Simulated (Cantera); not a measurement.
A Cantera script and its output.

```python
import numpy as np
import cantera as ct

gas = ct.Solution("gri30.yaml")


def delay(T, t_max=10):
    gas.TPX = T, 1000000, {'CH3OH': 1, 'O2': 2.94, 'N2': 11.1, 'H2O': 2.3}
    reactor = ct.IdealGasConstPressureReactor(gas, clone=False)
    net = ct.ReactorNet([reactor])
    net.rtol, net.atol = 1e-8, 1e-16
    while net.time < t_max:
        t_old, T_old = net.time, reactor.T
        net.step()
        if reactor.T > T + 400:  # ignition: a rise of 400 K
            return t_old + (T + 400 - T_old) / (reactor.T - T_old) * (net.time - t_old)
    return np.nan


taus = []
for T in [1200, 1275, 1350, 1425, 1500]:
    taus.append(delay(T))
    print(f"T0 = {T:6g} K   tau = {taus[-1]:.4e} s")

# d ln(tau) / d ln(k), from doubling and halving each rate constant
T, sens = 1200, []
for i in range(gas.n_reactions):
    gas.set_multiplier(2.0, i)
    up = delay(T)
    gas.set_multiplier(0.5, i)
    down = delay(T)
    gas.set_multiplier(1.0, i)
    sens.append((np.log(up / down) / np.log(4.0), gas.reaction(i).equation))
sens.sort(key=lambda x: -abs(x[0]))
print(f"sensitivities at {T} K")
for s, eq in sens[:10]:
    print(f"{s:8.3f}  {eq}")
```

Output:

```
T0 =   1200 K   tau = 1.4365e-03 s
T0 =   1275 K   tau = 4.3309e-04 s
T0 =   1350 K   tau = 1.5311e-04 s
T0 =   1425 K   tau = 6.2405e-05 s
T0 =   1500 K   tau = 2.8758e-05 s
sensitivities at 1200 K
  -0.271  2 OH (+M) <=> H2O2 (+M)
  -0.204  CH2O + HO2 <=> H2O2 + HCO
  -0.153  CH3 + OH (+M) <=> CH3OH (+M)
  -0.141  H + O2 <=> O + OH
  -0.111  CH2(S) + H2O (+M) <=> CH3OH (+M)
  -0.081  CH3OH + OH <=> CH3O + H2O
  -0.074  CH2O + O2 <=> HCO + HO2
   0.064  CH3OH + H <=> CH2OH + H2
  -0.050  2 HO2 <=> H2O2 + O2
  -0.048  H2O2 + OH <=> H2O + HO2
```

Cantera simulation using GRI-Mech 3.0 (53 species, 325 reactions); the numbers are that mechanism's predictions, not measurements. GRI-Mech 3.0 was tuned for natural gas; its chemistry of methanol as a main component is partial and can be far from experiment.
